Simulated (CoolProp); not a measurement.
A single-stage vapour-compression cycle with the fluid: evaporating at 266.15 K (dew point), condensing at 312.15 K (bubble point), superheat 2 K, subcooling 2 K, compressor efficiency 0.75, no pressure losses. The same conditions are run with several fluids, on thermodynamics alone (safety and materials aside).

Values from CoolProp's reference Helmholtz-energy equation of state of each fluid (R236EA: Rui 2013; vinyl chloride: Thol 2022; carbonyl sulfide: Lemmon 2006; 1-butene: Lemmon 2005; R1336mzz(Z): McLinden 2020; sulfur dioxide: Gao 2016).

```tsv
fluid	cooling COP	pressure ratio	discharge temperature (K)	refrigerating effect (kJ/kg)	volumetric capacity (kJ/m³)
R236EA	3.49	___	314.3	119	477
vinyl chloride	3.75	___	359.5	284	1100
carbonyl sulfide	3.55	3.40	366.7	___	3400
1-butene	3.66	4.51	327.8	296	765
R1336mzz(Z)	3.59	7.09	___	131	___
sulfur dioxide	3.67	___	409.6	327	1120
```

Fill in the missing entries.


- R236EA, pressure ratio: 5.70
- vinyl chloride, pressure ratio: 4.41
- carbonyl sulfide, refrigerating effect (kJ/kg): 219
- R1336mzz(Z), discharge temperature (K): 315.7
- R1336mzz(Z), volumetric capacity (kJ/m³): 171
- sulfur dioxide, pressure ratio: 5.29
